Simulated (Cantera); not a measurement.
Charge: 1 mol Si3N4, a varied amount of H2O, 12 mol N2, 0.011 mol O2, equilibrated at 100 Torr.

Cantera equilibrium calculation (NASA polynomials, part measured and part estimated; ideal gas, pure solids and liquids). Candidate condensed phases: H2O, Si, SiO2, Si2N2O, Si3N4; 35 gas species. Mutual solubility and eutectic melting of coexisting phases are not modelled. The tables hold silica as quartz up to 1696 K and as liquid above; real silica turns to tridymite and cristobalite and melts near 1996 K. Gases not in the tables: Si(OH)4. The numbers say what is thermodynamically allowed, not how fast it happens.

Stable condensed phases, one row left out:

```
T in °C \ n(H2O) in mol
         0.059  0.11  0.22  0.42  0.81   1.6     3
   1750      A     A     A     A     A     A     B
   1650      C     C     D     D     D     E     B
   1550      D     D     D     D     D     E     F
   1350      D     D     D     D     D     F     F
   1250      D     D     D     D     D     F     F
   1150      D     D     D     D     D     F     F
   1050      D     D     D     D     D     F     F
    950      D     D     D     D     D     F     F
    850      D     D     D     D     D     F     F
    750      D     D     D     D     D     F     F
```

A: Si; B: SiO2; C: Si3N4; D: Si2N2O + Si3N4; E: Si2N2O; F: SiO2 + Si2N2O.

### Question
Give the row for 1450 °C.

### Answer
0.059: Si2N2O + Si3N4; 0.11: Si2N2O + Si3N4; 0.22: Si2N2O + Si3N4; 0.42: Si2N2O + Si3N4; 0.81: Si2N2O + Si3N4; 1.6: SiO2 + Si2N2O; 3: SiO2 + Si2N2O.
